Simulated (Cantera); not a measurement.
Input: 1 mol CCl₄, at 2748 K and 13300 Pa.

Cantera equilibrium calculation (NASA polynomials, part measured and part estimated; ideal gas, pure solids and liquids). Candidate condensed phases: C; 14 gas species. The tables' values for CCl are old estimates; treat these amounts as uncertain. Rates play no part.

Base state: Cl 0.996, Cl₂ 0.00371, C₃ 0.000123, C₂Cl₂ 7.62e-5, C 2.77e-5, CCl 1.83e-5, C₂ 1.19e-5, CCl₂ 1.16e-5 (mole fractions); condensed: C(graphite).

### Question
What changes in the equilibrium state with this change: pressure from 13300 Pa to 600 Pa?

### Answer
```
species             before     after
----------------  --------  --------
Cl                   0.996     0.996
C₃                0.000123   0.00274
C                  2.77e-5  0.000615
Cl₂                0.00371  0.000167
C₅                 9.81e-7   2.18e-5
C₂                 1.19e-5  0.000265
CCl₂               1.16e-5   5.21e-7
C₂Cl₂              7.62e-5   3.43e-6
C(graphite), mol     0.998     0.962
```
